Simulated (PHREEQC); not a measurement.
PHREEQC input (ion-association model, phreeqc.dat):

```
SOLUTION 1
  temp 81
  units mol/kgw
  pH 7 charge
  N(5) 0.064
  Cu(2) 0.032
  S(6) 0.21
  Cl 0.5
  K 0.5
END
```

Output (species under 1e-08 mol/kgw left out):

```
Initial solution 1.

-----------------------------Solution composition------------------------------

	Elements           Molality       Moles

	Cl                5.000e-01   5.000e-01
	Cu(2)             3.200e-02   3.200e-02
	K                 5.000e-01   5.000e-01
	N(5)              6.400e-02   6.400e-02
	S(6)              2.100e-01   2.100e-01

----------------------------Description of solution----------------------------

                                       pH  =   0.762      Charge balance
                                       pe  =   4.000
    Specific Conductance (µS/cm,  81°C)  = 275501
                        Density (g/cm³)  =   1.00915
                               Volume (L)  =   1.05423
                        Activity of water  =   0.974
                 Ionic strength (mol/kgw)  =   7.826e-01
                       Mass of water (kg)  =   1.000e+00
                 Total alkalinity (eq/kg)  =  -4.200e-01
                       Temperature (°C)  =  81.00
                  Electrical balance (eq)  =   1.557e-13
 Percent error, 100*(Cat-|An|)/(Cat+|An|)  =   0.00
                               Iterations  =  10
                                  Total H  = 1.114324e+02
                                  Total O  = 5.653822e+01

----------------------------Distribution of species----------------------------

                                               Log       Log       Log    mole V
   Species          Molality    Activity  Molality  Activity     Gamma  cm³/mol

   H+              2.372e-01   1.730e-01    -0.625    -0.762    -0.137      0.00
   H2O             5.551e+01   9.744e-01     1.744    -0.011     0.000     18.55
Cl            5.000e-01
   Cl-             4.746e-01   2.798e-01    -0.324    -0.553    -0.229     18.56
   CuCl+           2.038e-02   1.199e-02    -1.691    -1.921    -0.230     -4.87
   CuCl2           2.505e-03   3.000e-03    -2.601    -2.523     0.078     67.02
   CuCl3-          1.167e-05   6.867e-06    -4.933    -5.163    -0.230     (0)
   CuCl4-2         1.858e-07   2.869e-08    -6.731    -7.542    -0.811     (0)
Cu(2)         3.200e-02
   CuCl+           2.038e-02   1.199e-02    -1.691    -1.921    -0.230     -4.87
   Cu+2            8.392e-03   1.583e-03    -2.076    -2.801    -0.725    -26.12
   CuCl2           2.505e-03   3.000e-03    -2.601    -2.523     0.078     67.02
   CuSO4           7.067e-04   8.462e-04    -3.151    -3.073     0.078     16.96
   CuCl3-          1.167e-05   6.867e-06    -4.933    -5.163    -0.230     (0)
   CuCl4-2         1.858e-07   2.869e-08    -6.731    -7.542    -0.811     (0)
K             5.000e-01
   K+              4.866e-01   2.829e-01    -0.313    -0.548    -0.236     10.77
   KSO4-           1.336e-02   8.557e-03    -1.874    -2.068    -0.194     35.23
N(5)          6.400e-02
   NO3-            6.400e-02   3.462e-02    -1.194    -1.461    -0.267     33.06
S(6)          2.100e-01
   HSO4-           1.828e-01   1.341e-01    -0.738    -0.872    -0.134     42.50
   KSO4-           1.336e-02   8.557e-03    -1.874    -2.068    -0.194     35.23
   SO4-2           1.316e-02   1.891e-03    -1.881    -2.723    -0.843     20.44
   CuSO4           7.067e-04   8.462e-04    -3.151    -3.073     0.078     16.96

------------------------------Saturation indices-------------------------------

  Phase               SI** log IAP   log K(354 K,   1 atm)

  H2(g)            -9.75    -12.88   -3.13  H2
  H2O(g)           -0.33     -0.01    0.32  H2O
  O2(g)           -48.33    -51.43   -3.11  O2
  Sylvite          -2.24     -1.10    1.14  KCl

**For a gas, SI = log10(fugacity). Fugacity = pressure * phi / 1 atm.
  For ideal gases, phi = 1.
```

This is a speciation only: nothing precipitates in the calculation. Caution: at this ionic strength the ion-association model is outside its range; a Pitzer model would be the better tool where its parameters exist. Complexes and solids missing from the database can't appear. At this temperature some constants are extrapolated from 25 °C, and those without enthalpy data are left unchanged. Rows of some solids may be left out of the saturation table. The pe isn't typed and stays at its default of 4, so the indices of metals, sulfur and redox gases mean little. Solids whose constants lack an enthalpy keep their 25 °C log K in the table.
